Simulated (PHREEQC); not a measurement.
PHREEQC input (ion-association model, wateq4f.dat):

```
SOLUTION 1
  temp 25
  units mmol/kgw
  pH 7 charge
  S(6) 22
  Mn(2) 22
  C(4) 1 CO2(g) -3.5
END
```

Output (species under 1e-08 mol/kgw left out):

```
Initial solution 1.

-----------------------------Solution composition------------------------------

	Elements           Molality       Moles

	C(4)              1.484e-05   1.484e-05  Equilibrium with CO2(g)
	Mn(2)             2.200e-02   2.200e-02
	S(6)              2.200e-02   2.200e-02

----------------------------Description of solution----------------------------

                                       pH  =   5.652      Charge balance
                                       pe  =   4.000
                        Activity of water  =   0.999
                 Ionic strength (mol/kgw)  =   5.783e-02
                       Mass of water (kg)  =   1.000e+00
                 Total alkalinity (eq/kg)  =   3.006e-14
                       Total CO2 (mol/kg)  =   1.484e-05
                       Temperature (°C)  =  25.00
                  Electrical balance (eq)  =  -5.513e-15
 Percent error, 100*(Cat-|An|)/(Cat+|An|)  =  -0.00
                               Iterations  =   7
                                  Total H  = 1.110124e+02
                                  Total O  = 5.559425e+01

----------------------------Distribution of species----------------------------

                                               Log       Log       Log    mole V
   Species          Molality    Activity  Molality  Activity     Gamma  cm³/mol

   H+              2.630e-06   2.230e-06    -5.580    -5.652    -0.072      0.00
   H2O             5.551e+01   9.994e-01     1.744    -0.000     0.000     18.07
C(4)          1.484e-05
   CO2             1.062e-05   1.077e-05    -4.974    -4.968     0.006     (0)
   HCO3-           2.616e-06   2.146e-06    -5.582    -5.668    -0.086     (0)
   MnHCO3+         1.573e-06   1.285e-06    -5.803    -5.891    -0.088     (0)
   MnCO3           2.377e-08   2.409e-08    -7.624    -7.618     0.006     (0)
Mn(2)         2.200e-02
   Mn+2            1.446e-02   6.718e-03    -1.840    -2.173    -0.333     (0)
   MnSO4           7.542e-03   7.643e-03    -2.123    -2.117     0.006     (0)
   MnHCO3+         1.573e-06   1.285e-06    -5.803    -5.891    -0.088     (0)
   MnOH+           9.477e-08   7.740e-08    -7.023    -7.111    -0.088     (0)
   MnCO3           2.377e-08   2.409e-08    -7.624    -7.618     0.006     (0)
S(6)          2.200e-02
   SO4-2           1.446e-02   6.398e-03    -1.840    -2.194    -0.354     (0)
   MnSO4           7.542e-03   7.643e-03    -2.123    -2.117     0.006     (0)
   HSO4-           1.708e-06   1.387e-06    -5.767    -5.858    -0.090     (0)

------------------------------Saturation indices-------------------------------

  Phase               SI** log IAP   log K(298 K,   1 atm)

  Birnessite      -15.17     28.43   43.60  MnO2
  CO2(g)           -3.50     -4.97   -1.47  CO2
  H2(g)           -19.30    -22.45   -3.15  H2
  H2O(g)           -1.51     -0.00    1.51  H2O
  Hausmannite     -14.34     46.69   61.03  Mn3O4
  Manganite        -6.56     18.78   25.34  MnOOH
  MnSO4            -7.04     -4.37    2.67  MnSO4
  Nsutite         -14.13     28.43   42.56  MnO2
  O2(g)           -44.58    -47.47   -2.89  O2
  Pyrochroite      -6.07      9.13   15.20  Mn(OH)2
  Pyrolusite      -12.95     28.43   41.38  MnO2
  Rhodochrosite    -1.39    -12.52  -11.13  MnCO3
  Rhodochrosite(d)  -2.13    -12.52  -10.39  MnCO3

**For a gas, SI = log10(fugacity). Fugacity = pressure * phi / 1 atm.
  For ideal gases, phi = 1.
```

This is a speciation only: nothing precipitates in the calculation. Rows of some solids may be left out of the saturation table. The pe isn't typed and stays at its default of 4, so the indices of metals, sulfur and redox gases mean little.
